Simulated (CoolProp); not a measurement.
A single-stage vapour-compression cycle with diethyl ether: evaporating at 278.15 K (dew point), condensing at 343.15 K (bubble point), superheat 10 K, subcooling 8 K, compressor efficiency 0.85, no pressure losses. Each further row changes one setting.

Model: reference Helmholtz-energy equation of state, Thol 2014, in CoolProp.

```csv
case,cooling COP,pressure ratio,discharge temperature (K),refrigerating effect (kJ/kg),volumetric capacity (kJ/m³)
as stated,2.92,9.89,348.1,264,259
evaporating temperature 283.15 K,?,7.93,347.8,271,?
condensing temperature 338.15 K,3.26,8.60,344.1,276,271
subcooling 13 K,?,9.89,348.1,276,271
superheat 20 K,2.99,9.89,?,?,?
compressor efficiency 0.75,?,9.89,?,264,259
```

**Question.** What belongs in the gaps?

**Answer.** 
- evaporating temperature 283.15 K, cooling COP: 3.31
- evaporating temperature 283.15 K, volumetric capacity (kJ/m³): 328
- subcooling 13 K, cooling COP: 3.06
- superheat 20 K, discharge temperature (K): 358.3
- superheat 20 K, refrigerating effect (kJ/kg): 280
- superheat 20 K, volumetric capacity (kJ/m³): 265
- compressor efficiency 0.75, cooling COP: 2.58
- compressor efficiency 0.75, discharge temperature (K): 354.2
